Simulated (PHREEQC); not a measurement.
PHREEQC input (ion-association model, wateq4f.dat):

```
SOLUTION 1
  temp 25
  units mol/kgw
  pH 7 charge
  Br 0.86
  Cl 0.54
  Al 0.18
  S(6) 0.019
  Mn(2) 0.019
END
```

Output (species under 1e-10 mol/kgw left out):

```
Initial solution 1.

-----------------------------Solution composition------------------------------

	Elements           Molality       Moles

	Al                1.800e-01   1.800e-01
	Br                8.600e-01   8.600e-01
	Cl                5.400e-01   5.400e-01
	Mn(2)             1.900e-02   1.900e-02
	S(6)              1.900e-02   1.900e-02

----------------------------Description of solution----------------------------

                                       pH  =   0.210      Charge balance
                                       pe  =   4.000
                        Activity of water  =   0.958
                 Ionic strength (mol/kgw)  =   1.944e+00
                       Mass of water (kg)  =   1.000e+00
                 Total alkalinity (eq/kg)  =  -8.600e-01
                       Temperature (°C)  =  25.00
                  Electrical balance (eq)  =  -2.006e-15
 Percent error, 100*(Cat-|An|)/(Cat+|An|)  =  -0.00
                               Iterations  =  12
                                  Total H  = 1.118724e+02
                                  Total O  = 5.558222e+01

----------------------------Distribution of species----------------------------

                                               Log       Log       Log    mole V
   Species          Molality    Activity  Molality  Activity     Gamma  cm³/mol

   H+              8.481e-01   6.161e-01    -0.072    -0.210    -0.139      0.00
   H2O             5.551e+01   9.583e-01     1.744    -0.019     0.000     18.07
Al            1.800e-01
   Al+3            1.737e-01   9.781e-03    -0.760    -2.010    -1.250     (0)
   AlSO4+          6.038e-03   3.537e-03    -2.219    -2.451    -0.232     (0)
   AlHSO4+2        1.923e-04   1.932e-04    -3.716    -3.714     0.002     (0)
   Al(SO4)2-       2.183e-05   1.279e-05    -4.661    -4.893    -0.232     (0)
   AlOH+2          9.962e-07   1.511e-07    -6.002    -6.821    -0.819     (0)
Br            8.600e-01
   Br-             8.600e-01   8.610e-01    -0.066    -0.065     0.000     (0)
Cl            5.400e-01
   Cl-             5.344e-01   3.047e-01    -0.272    -0.516    -0.244     (0)
   MnCl+           4.896e-03   2.976e-03    -2.310    -2.526    -0.216     (0)
   MnCl2           2.530e-04   3.959e-04    -3.597    -3.402     0.194     (0)
   MnCl3-          5.465e-05   3.322e-05    -4.262    -4.479    -0.216     (0)
Mn(2)         1.900e-02
   Mn+2            1.377e-02   2.398e-03    -1.861    -2.620    -0.759     (0)
   MnCl+           4.896e-03   2.976e-03    -2.310    -2.526    -0.216     (0)
   MnCl2           2.530e-04   3.959e-04    -3.597    -3.402     0.194     (0)
   MnCl3-          5.465e-05   3.322e-05    -4.262    -4.479    -0.216     (0)
   MnSO4           3.116e-05   4.876e-05    -4.506    -4.312     0.194     (0)
S(6)          1.900e-02
   HSO4-           1.169e-02   6.849e-03    -1.932    -2.164    -0.232     (0)
   AlSO4+          6.038e-03   3.537e-03    -2.219    -2.451    -0.232     (0)
   SO4-2           1.001e-03   1.143e-04    -2.999    -3.942    -0.942     (0)
   AlHSO4+2        1.923e-04   1.932e-04    -3.716    -3.714     0.002     (0)
   MnSO4           3.116e-05   4.876e-05    -4.506    -4.312     0.194     (0)
   Al(SO4)2-       2.183e-05   1.279e-05    -4.661    -4.893    -0.232     (0)

------------------------------Saturation indices-------------------------------

  Phase               SI** log IAP   log K(298 K,   1 atm)

  Al(OH)3(a)      -12.23     -1.43   10.80  Al(OH)3
  Basaluminite    -32.76    -10.06   22.70  Al4(OH)10SO4
  Birnessite      -37.42      6.18   43.60  MnO2
  Boehmite        -10.00     -1.42    8.58  AlOOH
  Diaspore         -8.29     -1.42    6.88  AlOOH
  Gibbsite         -9.54     -1.43    8.11  Al(OH)3
  H2(g)            -8.42    -11.57   -3.15  H2
  H2O(g)           -1.53     -0.02    1.51  H2O
  Hausmannite     -59.28      1.75   61.03  Mn3O4
  Jurbanite        -2.53     -5.76   -3.23  AlOHSO4
  Manganite       -23.37      1.97   25.34  MnOOH
  MnCl2:4H2O       -6.44     -3.73    2.71  MnCl2:4H2O
  MnSO4            -9.23     -6.56    2.67  MnSO4
  Nsutite         -36.38      6.18   42.56  MnO2
  O2(g)           -66.38    -69.28   -2.89  O2
  Pyrochroite     -17.44     -2.24   15.20  Mn(OH)2
  Pyrolusite      -35.20      6.18   41.38  MnO2

**For a gas, SI = log10(fugacity). Fugacity = pressure * phi / 1 atm.
  For ideal gases, phi = 1.
```

No solid was allowed to form. Ionic strength above about 0.7 mol/kgw puts this run outside the model's range. Rows of some solids may be left out of the saturation table. The pe isn't typed and stays at its default of 4, so the indices of metals, sulfur and redox gases mean little.
